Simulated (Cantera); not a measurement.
A Cantera script and what it prints.

```python
import numpy as np
import cantera as ct

gas_names = [...]  # 151 gases of nasa_gas.yaml made of C, H, N, O, Si
cond_names = """
    C(gr) C6H6(L) C7H8(L) C8H18(L),n-octa H2O(s) H2O(L) Si(cr) Si(L) SiC(b) SiO2(Lqz) SiO2(hqz) SiO2(L)
    Si2N2O(s) Si3N4(a)
""".split()


# ... load() reads the species with a 1 bar reference pressure and builds the phases ...
atoms = {
    'Si3N4': {'Si': 3, 'N': 4},
    'CO2': {'C': 1, 'O': 2},
    'H2': {'H': 2},
}
top_T = {'C(gr)': 4500, 'SiC(b)': 3050, 'Si2N2O(s)': 2100, 'Si3N4(a)': 2400}  # K; cautious upper limits of use, not melting points


# ... equilibrate(T, P, feed) seeds the gas with the atoms and calls Mixture.equilibrate('TP', solver="vcs", rtol=1e-11, max_steps=5000) ...
results = []
P = 10000  # Pa
for T in [1598, 1648, 1698, 1748, 1798, 1848, 1898, 1948, 1998, 2048, 2098, 2148, 2198, 2248]:
    for m in [18, 31, 44, 57, 70, 83, 96, 110, 120, 140, 150, 160, 170]:
        feed = {'Si3N4': 1, 'CO2': 1.5, 'H2': m}  # mol
        mix = equilibrate(T, P, feed)
        results.append((T, P, feed, dict(zip(mix.species_names, mix.species_moles))))

for T, P, feed, n in results:
    print(f"{T:7g} {feed['H2']:10.4g}  " + (" + ".join(c for c in cond_names if n.get(c, 0) > 1e-12) or "gas only"))
```

Output:

```
   1598         18  Si2N2O(s)
   1598         31  SiC(b) + Si2N2O(s)
   1598         44  SiC(b) + Si2N2O(s)
   1598         57  SiC(b) + Si2N2O(s)
   1598         70  SiC(b) + Si2N2O(s)
   1598         83  SiC(b) + Si2N2O(s)
   1598         96  SiC(b) + Si2N2O(s)
   1598        110  SiC(b) + Si2N2O(s)
   1598        120  SiC(b) + Si2N2O(s)
   1598        140  SiC(b) + Si2N2O(s)
   1598        150  SiC(b) + Si2N2O(s)
   1598        160  SiC(b) + Si2N2O(s)
   1598        170  SiC(b) + Si2N2O(s)
   1648         18  SiC(b) + Si2N2O(s)
   1648         31  SiC(b) + Si2N2O(s)
   1648         44  SiC(b) + Si2N2O(s)
   1648         57  SiC(b) + Si2N2O(s)
   1648         70  SiC(b) + Si2N2O(s)
   1648         83  SiC(b) + Si2N2O(s)
   1648         96  SiC(b) + Si2N2O(s)
   1648        110  SiC(b) + Si2N2O(s)
   1648        120  SiC(b) + Si2N2O(s)
   1648        140  SiC(b) + Si2N2O(s)
   1648        150  SiC(b) + Si2N2O(s)
   1648        160  SiC(b) + Si2N2O(s)
   1648        170  SiC(b) + Si2N2O(s)
   1698         18  SiC(b) + Si2N2O(s)
   1698         31  SiC(b) + Si2N2O(s)
   1698         44  SiC(b) + Si2N2O(s)
   1698         57  SiC(b) + Si2N2O(s)
   1698         70  SiC(b) + Si2N2O(s)
   1698         83  SiC(b) + Si2N2O(s)
   1698         96  SiC(b) + Si2N2O(s)
   1698        110  SiC(b) + Si2N2O(s)
   1698        120  SiC(b) + Si2N2O(s)
   1698        140  SiC(b) + Si2N2O(s)
   1698        150  SiC(b) + Si2N2O(s)
   1698        160  SiC(b) + Si2N2O(s)
   1698        170  SiC(b) + Si2N2O(s)
   1748         18  SiC(b) + Si2N2O(s)
   1748         31  SiC(b) + Si2N2O(s)
   1748         44  SiC(b) + Si2N2O(s)
   1748         57  SiC(b) + Si2N2O(s)
   1748         70  SiC(b) + Si2N2O(s)
   1748         83  SiC(b) + Si2N2O(s)
   1748         96  SiC(b) + Si2N2O(s)
   1748        110  SiC(b) + Si2N2O(s)
   1748        120  SiC(b) + Si2N2O(s)
   1748        140  SiC(b) + Si2N2O(s)
   1748        150  SiC(b) + Si2N2O(s)
   1748        160  SiC(b) + Si2N2O(s)
   1748        170  SiC(b) + Si2N2O(s)
   1798         18  SiC(b) + Si2N2O(s)
   1798         31  SiC(b) + Si2N2O(s)
   1798         44  SiC(b) + Si2N2O(s)
   1798         57  SiC(b) + Si2N2O(s)
   1798         70  SiC(b) + Si2N2O(s)
   1798         83  SiC(b) + Si2N2O(s)
   1798         96  SiC(b)
   1798        110  SiC(b)
   1798        120  SiC(b)
   1798        140  SiC(b)
   1798        150  SiC(b)
   1798        160  SiC(b)
   1798        170  SiC(b)
   1848         18  SiC(b) + Si2N2O(s)
   1848         31  SiC(b) + Si2N2O(s)
   1848         44  SiC(b)
   1848         57  SiC(b)
   1848         70  SiC(b)
   1848         83  SiC(b)
   1848         96  SiC(b)
   1848        110  SiC(b)
   1848        120  SiC(b)
   1848        140  SiC(b)
   1848        150  SiC(b)
   1848        160  SiC(b)
   1848        170  SiC(b)
   1898         18  SiC(b) + Si2N2O(s)
   1898         31  SiC(b)
   1898         44  SiC(b)
   1898         57  SiC(b)
   1898         70  SiC(b)
   1898         83  SiC(b)
   1898         96  SiC(b)
   1898        110  SiC(b)
   1898        120  SiC(b)
   1898        140  SiC(b)
   1898        150  SiC(b)
   1898        160  SiC(b)
   1898        170  SiC(b)
   1948         18  SiC(b)
   1948         31  SiC(b)
   1948         44  SiC(b)
   1948         57  SiC(b)
   1948         70  SiC(b)
   1948         83  SiC(b)
   1948         96  SiC(b)
   1948        110  SiC(b)
   1948        120  SiC(b)
   1948        140  SiC(b)
   1948        150  SiC(b)
   1948        160  SiC(b)
   1948        170  SiC(b)
   1998         18  SiC(b)
   1998         31  SiC(b)
   1998         44  SiC(b)
   1998         57  SiC(b)
   1998         70  SiC(b)
   1998         83  SiC(b)
   1998         96  SiC(b)
   1998        110  SiC(b)
   1998        120  SiC(b)
   1998        140  SiC(b)
   1998        150  SiC(b)
   1998        160  SiC(b)
   1998        170  SiC(b)
   2048         18  Si(L) + SiC(b)
   2048         31  Si(L) + SiC(b)
   2048         44  Si(L) + SiC(b)
   2048         57  Si(L) + SiC(b)
   2048         70  Si(L) + SiC(b)
   2048         83  Si(L) + SiC(b)
   2048         96  Si(L) + SiC(b)
   2048        110  Si(L) + SiC(b)
   2048        120  Si(L) + SiC(b)
   2048        140  Si(L) + SiC(b)
   2048        150  Si(L) + SiC(b)
   2048        160  Si(L) + SiC(b)
   2048        170  Si(L) + SiC(b)
   2098         18  Si(L) + SiC(b)
   2098         31  Si(L) + SiC(b)
   2098         44  Si(L) + SiC(b)
   2098         57  Si(L) + SiC(b)
   2098         70  Si(L) + SiC(b)
   2098         83  Si(L) + SiC(b)
   2098         96  Si(L) + SiC(b)
   2098        110  Si(L) + SiC(b)
   2098        120  Si(L) + SiC(b)
   2098        140  Si(L) + SiC(b)
   2098        150  Si(L) + SiC(b)
   2098        160  Si(L) + SiC(b)
   2098        170  Si(L) + SiC(b)
   2148         18  Si(L) + SiC(b)
   2148         31  Si(L) + SiC(b)
   2148         44  Si(L) + SiC(b)
   2148         57  Si(L) + SiC(b)
   2148         70  Si(L) + SiC(b)
   2148         83  Si(L) + SiC(b)
   2148         96  Si(L) + SiC(b)
   2148        110  Si(L) + SiC(b)
   2148        120  Si(L) + SiC(b)
   2148        140  Si(L) + SiC(b)
   2148        150  Si(L) + SiC(b)
   2148        160  Si(L) + SiC(b)
   2148        170  Si(L) + SiC(b)
   2198         18  Si(L) + SiC(b)
   2198         31  Si(L) + SiC(b)
   2198         44  Si(L) + SiC(b)
   2198         57  Si(L) + SiC(b)
   2198         70  Si(L) + SiC(b)
   2198         83  Si(L) + SiC(b)
   2198         96  Si(L) + SiC(b)
   2198        110  Si(L) + SiC(b)
   2198        120  Si(L) + SiC(b)
   2198        140  Si(L) + SiC(b)
   2198        150  Si(L) + SiC(b)
   2198        160  Si(L) + SiC(b)
   2198        170  Si(L) + SiC(b)
   2248         18  Si(L)
   2248         31  Si(L)
   2248         44  Si(L)
   2248         57  Si(L)
   2248         70  Si(L)
   2248         83  Si(L)
   2248         96  Si(L)
   2248        110  Si(L)
   2248        120  Si(L)
   2248        140  Si(L)
   2248        150  Si(L)
   2248        160  Si(L)
   2248        170  gas only
```

Cantera equilibrium calculation (NASA polynomials, part measured and part estimated; ideal gas, pure solids and liquids). Mutual solubility and eutectic melting of coexisting phases are not modelled.
